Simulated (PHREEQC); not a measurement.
PHREEQC input (ion-association model, phreeqc.dat):

```
SOLUTION 1
  temp 25
  units mmol/kgw
  pH 7 charge
END
USE solution 1
INCREMENTAL_REACTIONS true
KINETICS 1
  Pyrite
    -m0 0.073
    -parms 0.9 0.67 0.5 -0.11
  -steps 500 292 468 730 1160 1850 2920 4680 7300 11600 18500 29200 46800 73000 116000 185000
  -cvode true
EQUILIBRIUM_PHASES 1
  Goethite 0 0
  O2(g) -0.68 10
SELECTED_OUTPUT 1
  -reset false
  -pH true
  -pe true
  -ionic_strength true
  -water true
  -kinetic_reactants Pyrite
  -totals Fe S Fe(2) Fe(3) S(-2) S(6)
  -molalities H+ Fe+2 SO4-2 OH- O2 HSO4- S-2 HS- H2S FeOH+
    Fe(OH)3- FeSO4 FeHSO4+ Fe(HS)2 Fe(HS)3- Fe+3 FeOH+2 Fe(OH)2+ Fe(OH)3 Fe(OH)4-
    Fe(OH)2 Fe2(OH)2+4 Fe3(OH)4+5 FeSO4+ FeHSO4+2 Fe(SO4)2-
  -equilibrium_phases Goethite
  -saturation_indices Pyrite
PRINT
  -reset false
END
```

Selected output (columns that matter, 16 of 16 rows; time (s) added in front):

```
time (s)	pH	mu	Fe	S	m_H+	m_SO4-2	m_OH-	m_FeOH+2	m_Fe(OH)2+	m_FeSO4+	Goethite	si_Pyrite	k_Pyrite	dk_Pyrite
500	6.1908	9.599e-07	1.6579e-13	3.1474e-07	6.4518e-07	3.1472e-07	1.5724e-08	2.6938e-16	1.3794e-13	9.2042e-23	1.5737e-07	-249.38	0.073	-1.5737e-07
792	6.0133	1.4516e-06	2.3583e-13	4.8041e-07	9.7123e-07	4.8037e-07	1.0451e-08	6.1077e-16	2.0765e-13	4.7849e-22	2.4021e-07	-248.3	0.073	-8.2837e-08
1260	5.8317	2.2103e-06	3.445e-13	7.3454e-07	1.4759e-06	7.3444e-07	6.882e-09	1.4113e-15	3.1553e-13	2.5619e-21	3.6727e-07	-247.21	0.073	-1.2706e-07
1990	5.6522	3.3456e-06	5.0798e-13	1.1138e-06	2.232e-06	1.1136e-06	4.5542e-09	3.2303e-15	4.7719e-13	1.3404e-20	5.5692e-07	-246.13	0.072999	-1.8965e-07
3150	5.4718	5.0734e-06	7.5836e-13	1.6905e-06	3.3834e-06	1.6899e-06	3.0073e-09	7.4305e-15	7.2337e-13	7.0647e-20	8.4525e-07	-245.04	0.072999	-2.8833e-07
5000	5.2904	7.7096e-06	1.1438e-12	2.57e-06	5.1408e-06	2.5688e-06	1.9817e-09	1.7175e-14	1.0991e-12	3.753e-19	1.285e-06	-243.96	0.072999	-4.3977e-07
7920	5.11	1.1688e-05	1.7333e-12	3.8974e-06	7.7931e-06	3.8945e-06	1.3092e-09	3.9528e-14	1.6662e-12	1.9734e-18	1.9487e-06	-242.88	0.072998	-6.6366e-07
12600	4.9281	1.7783e-05	2.6546e-12	5.9317e-06	1.1858e-05	5.925e-06	8.6202e-10	9.1682e-14	2.5352e-12	1.0517e-17	2.9658e-06	-241.79	0.072997	-1.0172e-06
19900	4.7493	2.6869e-05	4.069e-12	8.9663e-06	1.7918e-05	8.9511e-06	5.7173e-10	2.0983e-13	3.8309e-12	5.446e-17	4.4832e-06	-240.72	0.072996	-1.5173e-06
31500	4.5699	4.0664e-05	6.3107e-12	1.3578e-05	2.7121e-05	1.3543e-05	3.7876e-10	4.8206e-13	5.7987e-12	2.834e-16	6.7888e-06	-239.65	0.072993	-2.3056e-06
50000	4.3897	6.1661e-05	9.9441e-12	2.0606e-05	4.1134e-05	2.0527e-05	2.5057e-10	1.1127e-12	8.795e-12	1.4837e-15	1.0303e-05	-238.57	0.07299	-3.5144e-06
79200	4.2107	9.3279e-05	1.593e-11	3.1213e-05	6.2246e-05	3.1033e-05	1.6626e-10	2.5589e-12	1.331e-11	7.6781e-15	1.5606e-05	-237.5	0.072984	-5.3032e-06
126000	4.0305	0.00014152	2.629e-11	4.7446e-05	9.4483e-05	4.7037e-05	1.1009e-10	5.9264e-12	2.0204e-11	4.0093e-14	2.3723e-05	-236.43	0.072976	-8.1166e-06
199000	3.8537	0.0002131	4.4538e-11	7.1645e-05	0.00014237	7.0729e-05	7.3498e-11	1.3542e-11	3.0447e-11	2.0261e-13	3.5822e-05	-235.38	0.072964	-1.2099e-05
315000	3.6768	0.00032106	7.9135e-11	0.00010839	0.00021472	0.00010634	4.9091e-11	3.104e-11	4.5926e-11	1.0225e-12	5.4192e-05	-234.33	0.072946	-1.837e-05
500000	3.4998	0.00048397	1.499e-10	0.00016437	0.00032417	0.0001598	3.2806e-11	7.1416e-11	6.9348e-11	5.15e-12	8.2183e-05	-233.28	0.072918	-2.799e-05
```
